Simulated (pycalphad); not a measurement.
**Effect of Si content in Mg-Si-Cu**

CALPHAD calculation (pycalphad, COST 507 light-alloy database (1999)), 1 atm. These are 1990s assessments: newer ones move some temperatures and phases. Amounts are mole fractions of atoms.

```
alloy                    liquidus (°C)  first solid  solidus (°C)                  phases at 252 °C
-----------------------  -------------  -----------  ------------  --------------------------------
Mg-0.57Si-4.56Cu (at.%)            608          hcp           478  hcp 0.85, CUMG2 0.14, MG2SI 0.02
Mg-2.28Si-4.56Cu (at.%)            639        MG2SI           478  hcp 0.79, CUMG2 0.14, MG2SI 0.07
Mg-3.42Si-4.56Cu (at.%)            687        MG2SI           478  hcp 0.76, CUMG2 0.14, MG2SI 0.10
Mg-4.56Si-4.56Cu (at.%)            725        MG2SI           478  hcp 0.73, MG2SI 0.14, CUMG2 0.14
Mg-6.84Si-4.56Cu (at.%)            788        MG2SI           478  hcp 0.66, MG2SI 0.21, CUMG2 0.14
```

Database names, with the compositions (at.%) that they take in these runs: MG2SI: Mg 67 Si 33; CUMG2: Mg 67 Cu 33.
